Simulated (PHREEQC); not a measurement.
PHREEQC input (ion-association model, phreeqc.dat):

```
SOLUTION 1
  temp 25
  units mol/kgw
  pH 7 charge
  S(-2) 0.011
  Na 0.011
  C(4) 1 CO2(g) -3.4
END
```

Output (species under 1e-08 mol/kgw left out):

```
Initial solution 1.

-----------------------------Solution composition------------------------------

	Elements           Molality       Moles

	C(4)              7.465e-04   7.465e-04  Equilibrium with CO2(g)
	Na                1.100e-02   1.100e-02
	S(-2)             1.100e-02   1.100e-02

----------------------------Description of solution----------------------------

                                       pH  =   8.035      Charge balance
                                       pe  =   4.000
    Specific Conductance (µS/cm,  25°C)  = 1159
                        Density (g/cm³)  =   0.99746
                               Volume (L)  =   1.00321
                        Activity of water  =   1.000
                 Ionic strength (mol/kgw)  =   1.100e-02
                       Mass of water (kg)  =   1.000e+00
                 Total alkalinity (eq/kg)  =   1.100e-02
                       Total CO2 (mol/kg)  =   7.465e-04
                       Temperature (°C)  =  25.00
                  Electrical balance (eq)  =  -3.134e-14
 Percent error, 100*(Cat-|An|)/(Cat+|An|)  =  -0.00
                               Iterations  =  14
                                  Total H  = 1.110249e+02
                                  Total O  = 5.550844e+01

----------------------------Distribution of species----------------------------

                                               Log       Log       Log    mole V
   Species          Molality    Activity  Molality  Activity     Gamma  cm³/mol

   OH-             1.223e-06   1.096e-06    -5.913    -5.960    -0.048     -4.03
   H+              1.014e-08   9.233e-09    -7.994    -8.035    -0.041      0.00
   H2O             5.551e+01   9.996e-01     1.744    -0.000     0.000     18.07
C(4)          7.465e-04
   HCO3-           7.237e-04   6.523e-04    -3.140    -3.186    -0.045     24.78
   CO2             1.351e-05   1.355e-05    -4.869    -4.868     0.001     34.43
   CO3-2           5.020e-06   3.313e-06    -5.299    -5.480    -0.180     -4.99
   NaHCO3          3.619e-06   3.628e-06    -5.441    -5.440     0.001      1.80
   NaCO3-          6.796e-07   6.102e-07    -6.168    -6.214    -0.047     -0.91
Na            1.100e-02
   Na+             1.100e-02   9.891e-03    -1.959    -2.005    -0.046     -1.37
   NaHCO3          3.619e-06   3.628e-06    -5.441    -5.440     0.001      1.80
   NaCO3-          6.796e-07   6.102e-07    -6.168    -6.214    -0.047     -0.91
S(-2)         1.100e-02
   HS-             1.026e-02   9.192e-03    -1.989    -2.037    -0.048     20.67
   H2S             7.401e-04   7.420e-04    -3.131    -3.130     0.001     37.16
   S-2             1.831e-07   1.202e-07    -6.737    -6.920    -0.183     (0)

------------------------------Saturation indices-------------------------------

  Phase               SI** log IAP   log K(298 K,   1 atm)

  CO2(g)           -3.40     -4.87   -1.47  CO2	 Pressure   0.0 atm, phi 1.000
  H2(g)           -24.12    -27.22   -3.10  H2
  H2O(g)           -1.50     -0.00    1.50  H2O
  H2S(g)           -2.08    -10.07   -7.99  H2S
  O2(g)           -35.05    -37.94   -2.89  O2
  Sulfur           16.06     20.94    4.88  S

**For a gas, SI = log10(fugacity). Fugacity = pressure * phi / 1 atm.
  For ideal gases, phi = 1.
```

This is a speciation only: nothing precipitates in the calculation. Complexes and solids missing from the database can't appear. Rows of some solids may be left out of the saturation table. The pe isn't typed and stays at its default of 4, so the indices of metals, sulfur and redox gases mean little.
